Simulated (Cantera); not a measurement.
A freely propagating, adiabatic, planar premixed flame of C2H6 : O2 : N2 = 1 : 3.18 : 14.6 (molar parts), unburnt at 300 K and 0.132 atm; mixture-averaged transport, grid criteria slope 0.08 and curve 0.16, no radiation.

Computed with Cantera and GRI-Mech 3.0 (53 species, 325 reactions). Burning velocities carry a grid error of a few per cent, more on coarse grids.

### Question
Predict: laminar burning velocity; thermal thickness; peak x(H); peak x(O); peak x(OH).

### Answer
laminar burning velocity: 42.7 cm/s
thermal thickness: 2.71 mm
peak x(H): 0.0121
peak x(O): 0.00321
peak x(OH): 0.00551
